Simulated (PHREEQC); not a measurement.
Part of a PHREEQC output (ion-association model, wateq4f.dat) (species under 1e-09 mol/kgw left out):

```
Initial solution 1.

-----------------------------Solution composition------------------------------

	Elements           Molality       Moles

	Cl                2.100e-01   2.100e-01
	F                 5.800e-02   5.800e-02
	K                 2.100e-01   2.100e-01

----------------------------Description of solution----------------------------

                                       pH  =   2.214      Charge balance
                                       pe  =   4.000
                        Activity of water  =   0.992
                 Ionic strength (mol/kgw)  =   2.177e-01
                       Mass of water (kg)  =   1.000e+00
                 Total alkalinity (eq/kg)  =  -5.800e-02
                       Temperature (°C)  =  25.00
                  Electrical balance (eq)  =   1.038e-14
 Percent error, 100*(Cat-|An|)/(Cat+|An|)  =   0.00
                               Iterations  =   8
                                  Total H  = 1.110704e+02
                                  Total O  = 5.550622e+01

----------------------------Distribution of species----------------------------

                                               Log       Log       Log    mole V
   Species          Molality    Activity  Molality  Activity     Gamma  cm³/mol

   H+              7.688e-03   6.107e-03    -2.114    -2.214    -0.100      0.00
   H2O             5.551e+01   9.918e-01     1.744    -0.004     0.000     18.07
Cl            2.100e-01
   Cl-             2.100e-01   1.481e-01    -0.678    -0.829    -0.152     (0)
F             5.800e-02
   HF              4.032e-02   4.240e-02    -1.394    -1.373     0.022     (0)
   F-              6.613e-03   4.629e-03    -2.180    -2.335    -0.155     (0)
   H2F2            4.455e-03   4.684e-03    -2.351    -2.329     0.022     (0)
   HF2-            1.076e-03   7.531e-04    -2.968    -3.123    -0.155     (0)
K             2.100e-01
   K+              2.100e-01   1.481e-01    -0.678    -0.829    -0.152     (0)

------------------------------Saturation indices-------------------------------

  Phase               SI** log IAP   log K(298 K,   1 atm)

  H2(g)           -12.43    -15.58   -3.15  H2
  H2O(g)           -1.51     -0.00    1.51  H2O
  O2(g)           -58.34    -61.23   -2.89  O2

**For a gas, SI = log10(fugacity). Fugacity = pressure * phi / 1 atm.
  For ideal gases, phi = 1.
```

**Question.** What share of the F does its main species hold, and what mean charge does dissolved F carry?

**Answer.** HF holds 70 % of the F; over all its species the charge per F is -0.13.

Precipitation was switched off in this run. wateq4f.dat counts part of the HF as a dimer, H2F2, which phreeqc.dat doesn't know; its constant is uncertain. Rows of some solids may be left out of the saturation table. The pe isn't typed and stays at its default of 4, so the indices of metals, sulfur and redox gases mean little.
